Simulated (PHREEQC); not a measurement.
NH3 is added in steps, without added water, to 1 kg of water holding 12 mmol/kgw NH4HF2, 20 mmol/kgw (NH4)2SiF6, 5.2 mmol/kgw H3PO4 and 41 mmol/kgw HCl, at 25 °C. O2 is buffered at 0.21 atm. No CO2 enters from the air. Nothing may precipitate in this run.

Base run: PHREEQC, ion-association model, wateq4f.dat. Each further column changes one thing. The table gives H3PO4 (mol/kgw).

```
NH3 added (mol)      base  diluted 100-fold with water  NH4HF2 from 0.012 to 0.0132 mol/kgw  0.0021 mol/kgw (CH3)4NCl added  solids may form
---------------  --------  ---------------------------  -----------------------------------  ------------------------------  ---------------
0                 0.00387                      4.38e-6                              0.00383                         0.00386          0.00387
0.03              0.00185                            0                              0.00175                         0.00185          0.00185
0.07              3.44e-6                            0                              3.46e-6                         3.43e-6          8.03e-6
0.1               6.75e-7                            0                              6.78e-7                         6.75e-7          2.28e-6
0.14              6.39e-8                            0                              8.21e-8                         6.38e-8          1.23e-7
0.17             3.69e-11                            0                             4.11e-11                        3.67e-11         3.33e-11
0.21             6.01e-12                            0                             6.34e-12                        5.98e-12         5.40e-12
0.24             2.87e-12                            0                             3.00e-12                        2.86e-12         2.58e-12
```

In at least one series the solution becomes supersaturated in solids that the run did not let form, among them Quartz. H3PO4, which wateq4f.dat lacks, is added to it with the constant of phreeqc.dat. SiF6-2 is the database's only silicon fluoride. (CH3)4N+ isn't in the database: it is added as a free cation with an ion size of 4 Å. Solids allowed in the column 'solids may form': Quartz.
